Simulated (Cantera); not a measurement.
What does this Cantera script print?

```python
import numpy as np
import cantera as ct

gas_names = [...]  # 139 gases of nasa_gas.yaml made of C, H, N, O, Ti
cond_names = """
    C(gr) C6H6(L) C7H8(L) C8H18(L),n-octa H2O(s) H2O(L) Ti(a) Ti(b) Ti(L) TiC(s) TiC(L) TiN(s) TiN(L)
    TiO(a) TiO(b) TiO(L) TiO2(ru) TiO2(L) Ti2O3(a) Ti2O3(b) Ti2O3(L) Ti3O5(a) Ti3O5(b) Ti3O5(L) Ti4O7(s)
    Ti4O7(L)
""".split()


# ... load() reads the species with a 1 bar reference pressure and builds the phases ...
atoms = {
    'Ti(OiPr)4': {'Ti': 1, 'C': 12, 'H': 28, 'O': 4},
    'NH3': {'N': 1, 'H': 3},
    'N2': {'N': 2},
}
top_T = {'C(gr)': 4500}  # K; cautious upper limits of use, not melting points


# ... equilibrate(T, P, feed) seeds the gas with the atoms and calls Mixture.equilibrate('TP', solver="vcs", rtol=1e-11, max_steps=5000) ...
results = []
feed = {'Ti(OiPr)4': 1, 'NH3': 0.28, 'N2': 11}  # mol
P = 1333.22  # Pa
for T in [1025, 1100, 1175, 1250, 1325, 1400, 1475, 1550, 1625, 1700]:
    mix = equilibrate(T, P, feed)
    results.append((T, P, feed, dict(zip(mix.species_names, mix.species_moles))))

top = {s: max(r[3][s] / sum(r[3][g] for g in gas_names) for r in results) for s in gas_names}
cols = sorted((s for s in top if top[s] > 0.001), key=lambda s: -top[s])[:6]
seen = [c for c in cond_names if any(r[3].get(c, 0) > 1e-12 for r in results)]
print("log10 of partial pressures in bar; condensed amounts in mol")
print(f"{'T/K':>10s}" + "".join(f"{s[:9]:>10s}" for s in cols + seen))
for T, P, feed, n in results:
    ng = sum(n[g] for g in gas_names)
    print(f"{T:10.4g}" + "".join(f"{np.log10(max(n[s] / ng * P / 1e5, 1e-99)):10.3f}" for s in cols)
          + "".join(f"{n.get(c, 0):10.4g}" for c in seen))
```

Output:

```
log10 of partial pressures in bar; condensed amounts in mol
       T/K        H2        N2        CO       HCN     C(gr)    TiC(s)    TiN(s)  TiO2(ru)  Ti4O7(s)
      1025    -2.157    -2.268    -3.015    -7.328     9.997         0         0         1         0
      1100    -2.170    -2.292    -2.832    -6.884     8.854         0     0.511         0    0.1223
      1175    -2.180    -2.311    -2.736    -6.496     7.999         0         1         0         0
      1250    -2.180    -2.311    -2.736    -6.142     7.998         0         1         0         0
      1325    -2.180    -2.312    -2.736    -5.829     7.996         0         1         0         0
      1400    -2.180    -2.312    -2.736    -5.550     7.993         0         1         0         0
      1475    -2.187    -2.299    -2.744    -5.297     6.988         1         0         0         0
      1550    -2.187    -2.299    -2.744    -5.071      6.98         1         0         0         0
      1625    -2.188    -2.300    -2.744    -4.866     6.968         1         0         0         0
      1700    -2.188    -2.300    -2.744    -4.680      6.95         1         0         0         0
```

These are equilibrium values from Cantera (NASA tables, ideal gas, pure condensed phases), not measurements of a reactor. The feed counts by its element totals alone. Mutual solubility and eutectic melting of coexisting phases are not modelled. TiN, TiC: taken at fixed stoichiometry. Condensed phases not in the tables: Magnéli phases beyond Ti4O7, solid solutions among these carbides, nitrides and lower oxides.
